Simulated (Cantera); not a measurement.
Standard-state values (1 bar) from the NASA 1993 polynomials, evaluated with Cantera. Values are per mole of reaction as written; species without (g) are pure solids or liquids, kept so even where they would boil at 1 bar.

O₃(g) + 6 Cr₂N → 12 Cr + 3 N₂O(g)

| T (K) | ΔH° (kJ) | ΔS° (J/K) | ΔG° (kJ) | log10 K |
|---|---|---|---|---|
| 975 | 821.8 | 255.6 | 572.6 | -30.68 |
| 1075 | 816.9 | 250.8 | 547.3 | -26.59 |
| 1175 | 812.5 | 246.9 | 522.4 | -23.22 |
| 1275 | 808.8 | 243.9 | 497.9 | -20.40 |
| 1375 | … | … | … | … |
| 1475 | … | … | … | … |
| 1575 | 802.9 | 239.6 | 425.5 | -14.11 |
| 1675 | 802.8 | 239.5 | 401.6 | -12.52 |
| 1775 | 803.6 | 240.0 | 377.6 | -11.11 |

Problem. Fill in the missing entries.

Solution. 
- 1375, ΔH° (kJ): 806.0
- 1375, ΔS° (J/K): 241.7
- 1375, ΔG° (kJ): 473.6
- 1375, log10 K: -17.99
- 1475, ΔH° (kJ): 804.0
- 1475, ΔS° (J/K): 240.3
- 1475, ΔG° (kJ): 449.5
- 1475, log10 K: -15.92
